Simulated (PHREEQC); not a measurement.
PHREEQC input (ion-association model, phreeqc.dat):

```
SOLUTION 1
  temp 80
  units mmol/kgw
  pH 7 charge
END
USE solution 1
INCREMENTAL_REACTIONS true
KINETICS 1
  Quartz
    -formula SiO2
    -m0 0.047
    -parms 6.5 1
  -steps 20000 11700 18500 29400 46400 74000 117000 185000 294000 464000 740000 1.17e+06 1.85e+06 2.94e+06 4.64e+06 7.4e+06
  -cvode true
EQUILIBRIUM_PHASES 1
  CO2(g) -2.5 10
  O2(g) -0.68 10
SELECTED_OUTPUT 1
  -reset false
  -pH true
  -pe true
  -ionic_strength true
  -water true
  -kinetic_reactants Quartz
  -totals C Si C(-4) C(4)
  -molalities H+ H4SiO4 CO3-2 OH- O2 HCO3- CO2 (CO2)2 H3SiO4- H2SiO4-2
  -saturation_indices Quartz
PRINT
  -reset false
END
```

Selected output (columns that matter, 16 of 16 rows; time (s) added in front):

```
time (s)	pH	mu	C	Si	m_H+	m_H4SiO4	m_OH-	m_HCO3-	si_Quartz	k_Quartz	dk_Quartz
20000	5.3654	4.3231e-06	4.4199e-05	3.5419e-08	4.323e-06	3.5414e-08	5.9954e-08	4.2629e-06	-4.1542	0.047	-3.5419e-08
31700	5.3654	4.3231e-06	4.4199e-05	5.6138e-08	4.323e-06	5.613e-08	5.9954e-08	4.2629e-06	-3.9542	0.047	-2.0719e-08
50200	5.3654	4.3231e-06	4.4199e-05	8.8897e-08	4.323e-06	8.8885e-08	5.9954e-08	4.2629e-06	-3.7545	0.047	-3.2759e-08
79600	5.3654	4.3231e-06	4.4199e-05	1.4095e-07	4.323e-06	1.4093e-07	5.9954e-08	4.2629e-06	-3.5543	0.047	-5.2054e-08
126000	5.3654	4.3231e-06	4.4199e-05	2.2309e-07	4.323e-06	2.2306e-07	5.9954e-08	4.2629e-06	-3.3549	0.047	-8.2139e-08
200000	5.3654	4.3231e-06	4.4199e-05	3.5405e-07	4.323e-06	3.5401e-07	5.9954e-08	4.2629e-06	-3.1543	0.047	-1.3096e-07
317000	5.3654	4.3231e-06	4.4199e-05	5.6104e-07	4.3231e-06	5.6097e-07	5.9954e-08	4.2629e-06	-2.9544	0.046999	-2.0699e-07
502000	5.3654	4.3232e-06	4.4199e-05	8.8816e-07	4.3231e-06	8.8804e-07	5.9954e-08	4.2629e-06	-2.7549	0.046999	-3.2712e-07
796000	5.3654	4.3232e-06	4.4199e-05	1.4076e-06	4.3231e-06	1.4074e-06	5.9953e-08	4.2628e-06	-2.5549	0.046999	-5.1942e-07
1.26e+06	5.3654	4.3232e-06	4.4199e-05	2.2262e-06	4.3232e-06	2.2259e-06	5.9952e-08	4.2628e-06	-2.3558	0.046998	-8.1864e-07
2e+06	5.3654	4.3233e-06	4.4199e-05	3.529e-06	4.3233e-06	3.5285e-06	5.9951e-08	4.2627e-06	-2.1558	0.046996	-1.3028e-06
3.17e+06	5.3654	4.3235e-06	4.4199e-05	5.5819e-06	4.3234e-06	5.5812e-06	5.9949e-08	4.2625e-06	-1.9566	0.046994	-2.0529e-06
5.02e+06	5.3653	4.3237e-06	4.4198e-05	8.8108e-06	4.3236e-06	8.8096e-06	5.9946e-08	4.2623e-06	-1.7584	0.046991	-3.2288e-06
7.96e+06	5.3653	4.324e-06	4.4198e-05	1.3899e-05	4.324e-06	1.3897e-05	5.9941e-08	4.262e-06	-1.5604	0.046986	-5.0882e-06
1.26e+07	5.3652	4.3246e-06	4.4198e-05	2.1823e-05	4.3245e-06	2.182e-05	5.9934e-08	4.2614e-06	-1.3645	0.046978	-7.9239e-06
2e+07	5.3652	4.3254e-06	4.4197e-05	3.4195e-05	4.3253e-06	3.4191e-05	5.9922e-08	4.2606e-06	-1.1694	0.046966	-1.2372e-05
```

Complexes and solids missing from the database can't appear. Away from 25 °C the constants follow the database's enthalpies or fits; those with neither stay at their 25 °C values.
